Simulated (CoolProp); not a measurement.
The fluid at 293.15 K and 0.593 MPa expands adiabatically to 0.0477 MPa with isentropic efficiency 0.7. The same conditions are run with several fluids, on thermodynamics alone (safety and materials aside).

Computed with CoolProp (reference Helmholtz-energy equation of state of each fluid (propylene: Lemmon 2013; CHF3 (R23): Penoncello 2003; R13: Platzer 1990; CH2F2 (R32): Tillner-Roth 1997; carbonyl sulfide: Lemmon 2006)). The equations of Platzer and Polt are older, rougher fits.

| fluid | work (kJ/kg) | final temperature (K) | final phase | final density (kg/m³) |
|---|---|---|---|---|
| propylene | 80.6 | … | gas | … |
| CHF3 (R23) | 47.5 | 214.5 | gas | 1.90 |
| R13 | … | 230.0 | gas | 2.63 |
| CH2F2 (R32) | … | 207.8 | two-phase, vapour fraction 0.982 | 1.50 |
| carbonyl sulfide | 54.2 | 208.0 | … | … |

Task: Fill in the missing entries.

Result: 
- propylene, final temperature (K): 224.2
- propylene, final density (kg/m³): 1.10
- R13, work (kJ/kg): 33.5
- CH2F2 (R32), work (kJ/kg): 62.0
- carbonyl sulfide, final phase: two-phase, vapour fraction 0.979
- carbonyl sulfide, final density (kg/m³): 1.72
